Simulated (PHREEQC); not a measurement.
Part of a PHREEQC output (ion-association model, phreeqc.dat) (species under 1e-09 mol/kgw left out):

```
Initial solution 1.

-----------------------------Solution composition------------------------------

	Elements           Molality       Moles

	Cl                4.300e-02   4.300e-02
	K                 3.616e-02   3.616e-02
	N(5)              1.600e-04   1.600e-04
	Na                4.300e-02   4.300e-02
	P                 3.600e-02   3.600e-02
	S(6)              4.300e-02   4.300e-02

----------------------------Description of solution----------------------------

                                       pH  =   1.533      Charge balance
                                       pe  =   4.000
    Specific Conductance (µS/cm,  25°C)  = 19874
                        Density (g/cm³)  =   1.00472
                               Volume (L)  =   1.00689
                        Activity of water  =   0.996
                 Ionic strength (mol/kgw)  =   1.302e-01
                       Mass of water (kg)  =   1.000e+00
                 Total alkalinity (eq/kg)  =  -8.600e-02
                       Temperature (°C)  =  25.00
                  Electrical balance (eq)  =  -8.221e-14
 Percent error, 100*(Cat-|An|)/(Cat+|An|)  =  -0.00
                               Iterations  =  11
                                  Total H  = 1.111704e+02
                                  Total O  = 5.582270e+01

----------------------------Distribution of species----------------------------

                                               Log       Log       Log    mole V
   Species          Molality    Activity  Molality  Activity     Gamma  cm³/mol

   H+              3.598e-02   2.931e-02    -1.444    -1.533    -0.089      0.00
   H2O             5.551e+01   9.960e-01     1.744    -0.002     0.000     18.07
Cl            4.300e-02
   Cl-             4.300e-02   3.214e-02    -1.367    -1.493    -0.126     18.38
K             3.616e-02
   K+              3.473e-02   2.586e-02    -1.459    -1.587    -0.128      9.28
   KSO4-           1.426e-03   1.101e-03    -2.846    -2.958    -0.112     34.42
N(5)          1.600e-04
   NO3-            1.600e-04   1.170e-04    -3.796    -3.932    -0.136     29.81
Na            4.300e-02
   Na+             4.174e-02   3.215e-02    -1.379    -1.493    -0.113     -1.04
   NaSO4-          1.265e-03   9.766e-04    -2.898    -3.010    -0.112     16.73
   NaHPO4-         1.129e-09   8.719e-10    -8.947    -9.060    -0.112     42.86
P             3.600e-02
   H3PO4           2.750e-02   2.833e-02    -1.561    -1.548     0.013     47.41
   H2PO4-          8.503e-03   6.566e-03    -2.070    -2.183    -0.112     33.66
   HPO4-2          4.033e-08   1.391e-08    -7.394    -7.857    -0.462      7.95
   NaHPO4-         1.129e-09   8.719e-10    -8.947    -9.060    -0.112     42.86
S(6)          4.300e-02
   HSO4-           2.253e-02   1.727e-02    -1.647    -1.763    -0.115     40.58
   SO4-2           1.778e-02   6.062e-03    -1.750    -2.217    -0.467     15.75
   KSO4-           1.426e-03   1.101e-03    -2.846    -2.958    -0.112     34.42
   NaSO4-          1.265e-03   9.766e-04    -2.898    -3.010    -0.112     16.73

------------------------------Saturation indices-------------------------------

  Phase               SI** log IAP   log K(298 K,   1 atm)

  H2(g)           -11.11    -14.22   -3.10  H2
  H2O(g)           -1.50     -0.00    1.50  H2O
  Halite           -4.56     -2.99    1.57  NaCl
  O2(g)           -61.06    -63.95   -2.89  O2
  Sylvite          -3.98     -3.08    0.90  KCl

**For a gas, SI = log10(fugacity). Fugacity = pressure * phi / 1 atm.
  For ideal gases, phi = 1.
```

What share of the S does its main species hold, and what mean charge does dissolved S carry?

HSO4- holds 52 % of the S; over all its species the charge per S is -1.41.

Precipitation was switched off in this run. Species that the database lacks are ignored. Rows of some solids may be left out of the saturation table. The pe isn't typed and stays at its default of 4, so the indices of metals, sulfur and redox gases mean little.
